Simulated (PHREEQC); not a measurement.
PHREEQC input (ion-association model, phreeqc.dat):

```
SOLUTION 1
  temp 25
  units mol/kgw
  pH 7 charge
  S(6) 0.1
  Na 0.76
  Cl 0.0055
  Li 0.0055
END
```

Output (species under 1e-08 mol/kgw left out):

```
Initial solution 1.

-----------------------------Solution composition------------------------------

	Elements           Molality       Moles

	Cl                5.500e-03   5.500e-03
	Li                5.500e-03   5.500e-03
	Na                7.600e-01   7.600e-01
	S(6)              1.000e-01   1.000e-01

----------------------------Description of solution----------------------------

                                       pH  =  13.529      Charge balance
                                       pe  =   4.000
    Specific Conductance (µS/cm,  25°C)  = 102375
                        Density (g/cm³)  =   1.03341
                               Volume (L)  =   1.00332
                        Activity of water  =   0.976
                 Ionic strength (mol/kgw)  =   7.853e-01
                       Mass of water (kg)  =   1.000e+00
                 Total alkalinity (eq/kg)  =   5.600e-01
                       Temperature (°C)  =  25.00
                  Electrical balance (eq)  =  -1.189e-11
 Percent error, 100*(Cat-|An|)/(Cat+|An|)  =  -0.00
                               Iterations  =  10
                                  Total H  = 1.115724e+02
                                  Total O  = 5.646622e+01

----------------------------Distribution of species----------------------------

                                               Log       Log       Log    mole V
   Species          Molality    Activity  Molality  Activity     Gamma  cm³/mol

   OH-             5.600e-01   3.344e-01    -0.252    -0.476    -0.224     -2.45
   H2O             5.551e+01   9.764e-01     1.744    -0.010     0.000     18.07
Cl            5.500e-03
   Cl-             5.500e-03   3.419e-03    -2.260    -2.466    -0.206     18.85
Li            5.500e-03
   Li+             5.255e-03   3.597e-03    -2.279    -2.444    -0.165     -0.66
   LiSO4-          2.453e-04   1.606e-04    -3.610    -3.794    -0.184     (0)
Na            7.600e-01
   Na+             7.201e-01   5.191e-01    -0.143    -0.285    -0.142     -0.43
   NaSO4-          3.987e-02   2.660e-02    -1.399    -1.575    -0.176     21.85
S(6)          1.000e-01
   SO4-2           5.989e-02   1.023e-02    -1.223    -1.990    -0.768     17.74
   NaSO4-          3.987e-02   2.660e-02    -1.399    -1.575    -0.176     21.85
   LiSO4-          2.453e-04   1.606e-04    -3.610    -3.794    -0.184     (0)

------------------------------Saturation indices-------------------------------

  Phase               SI** log IAP   log K(298 K,   1 atm)

  H2(g)           -35.11    -38.21   -3.10  H2
  H2O(g)           -1.51     -0.01    1.50  H2O
  Halite           -4.32     -2.75    1.57  NaCl
  O2(g)           -13.09    -15.98   -2.89  O2

**For a gas, SI = log10(fugacity). Fugacity = pressure * phi / 1 atm.
  For ideal gases, phi = 1.
```

No solid was allowed to form. The ionic strength is past about 0.7 mol/kgw, beyond the range of this activity model, so the values are rough. Rows of some solids may be left out of the saturation table. The pe isn't typed and stays at its default of 4, so the indices of metals, sulfur and redox gases mean little.
